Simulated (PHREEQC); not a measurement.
Part of a PHREEQC output (Pitzer model, pitzer.dat) (species under 1e-09 mol/kgw left out):

```
Initial solution 1.

-----------------------------Solution composition------------------------------

	Elements           Molality       Moles

	C(4)              4.700e-01   4.700e-01
	Cl                4.310e+00   4.310e+00
	K                 3.600e+00   3.600e+00
	Na                1.180e+00   1.180e+00

----------------------------Description of solution----------------------------

                                       pH  =   7.615      Charge balance
                                       pe  =   4.000
    Specific Conductance (µS/cm,  20°C)  = 223715
                        Density (g/cm³)  =   1.17773
                               Volume (L)  =   1.14561
                        Activity of water  =   0.843
                 Ionic strength (mol/kgw)  =   4.788e+00
                       Mass of water (kg)  =   1.000e+00
                 Total alkalinity (eq/kg)  =   4.700e-01
                       Total CO2 (mol/kg)  =   4.700e-01
                       Temperature (°C)  =  20.00
                  Electrical balance (eq)  =  -1.236e-12
 Percent error, 100*(Cat-|An|)/(Cat+|An|)  =  -0.00
                               Iterations  =  15
                         Gamma iterations  =   5
                      Osmotic coefficient  =   0.99299
                         Density of water  =   0.99820
                                  Total H  = 1.114660e+02
                                  Total O  = 5.690801e+01

----------------------------Distribution of species----------------------------

                                                    MacInnes  MacInnes
                                MacInnes       Log       Log       Log    mole V
   Species          Molality    Activity  Molality  Activity     Gamma  cm³/mol

   OH-             3.232e-07   2.375e-07    -6.490    -6.624    -0.134      2.83
   H+              1.247e-08   2.429e-08    -7.904    -7.615     0.290      0.00
   H2O             5.551e+01   8.428e-01     1.744    -0.074     0.000     18.05
C(4)          4.700e-01
   HCO3-           4.536e-01   2.047e-01    -0.343    -0.689    -0.346     34.80
   CO2             8.210e-03   1.387e-02    -2.086    -1.858     0.228     34.19
   CO3-2           8.210e-03   3.465e-04    -2.086    -3.460    -1.375      6.97
Cl            4.310e+00
   Cl-             4.310e+00   2.506e+00     0.634     0.399    -0.235     19.75
K             3.600e+00
   K+              3.600e+00   2.152e+00     0.556     0.333    -0.224     11.55
Na            1.180e+00
   Na+             1.180e+00   8.896e-01     0.072    -0.051    -0.123      0.84

------------------------------Saturation indices-------------------------------

  Phase               SI** log IAP   log K(293 K,   1 atm)

  CO2(g)           -0.45     -1.86   -1.41  CO2
  H2O(g)           -1.71     -0.07    1.63  H2O
  Halite           -1.22      0.35    1.57  NaCl
  Kalicinite       -0.80    -10.74   -9.94  KHCO3
  Nahcolite        -0.38    -11.13  -10.74  NaHCO3
  Natron           -3.48     -4.30   -0.82  Na2CO3:10H2O
  Sylvite          -0.11      0.73    0.84  KCl
  Trona            -3.45    -14.84  -11.38  Na3H(CO3)2:2H2O

**For a gas, SI = log10(fugacity). Fugacity = pressure * phi / 1 atm.
  For ideal gases, phi = 1.
```

Question: What share of the C does its main species hold, and what mean charge does dissolved C carry?

Answer: HCO3- holds 97 % of the C; over all its species the charge per C is -1.00.

This is a speciation only: nothing precipitates in the calculation. In brines, pH and single-ion activities rest on the MacInnes convention. Rows of some solids may be left out of the saturation table. The pe isn't typed and stays at its default of 4, so the indices of metals, sulfur and redox gases mean little.
